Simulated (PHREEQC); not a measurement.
# Metal-bearing waste water: an equilibrium model

Make-up at 25 °C: 0.0059 mol/kgw CuSO4 and 3.1e-05 mol/kgw HCl. Closed to the air; pH follows from the charge balance.

Equilibrium calculation in PHREEQC: ion-association model, wateq4f.dat.

### Question
Give the saturation index SI = log(IAP/K) of Cu(OH)2 (Cu(OH)2), Chalcanthite (CuSO4:5H2O), before anything precipitates. Which could form?

### Answer
Cu(OH)2 -1.98; Chalcanthite -2.51. All of them are undersaturated. (pH 4.62.)

A positive SI says that a solid can form, not how fast.
